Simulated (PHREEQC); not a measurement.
# Polishing slurry liquid

Make-up at 90 °C: 6 mmol/kgw KOH, 0.065 mmol/kgw Fe(NO3)3 and 20 mmol/kgw Li2CO3. Closed to the air; pH follows from the charge balance.

Equilibrium calculation in PHREEQC: ion-association model, phreeqc.dat.

Question: Give the saturation index SI = log(IAP/K) of Goethite (FeOOH), Hematite (Fe2O3), before anything precipitates. Which could form?

Answer: Goethite +5.71; Hematite +13.67. Supersaturated: Goethite, Hematite. (pH 10.32.)

At this temperature some constants are extrapolated from 25 °C, and those without enthalpy data are left unchanged.
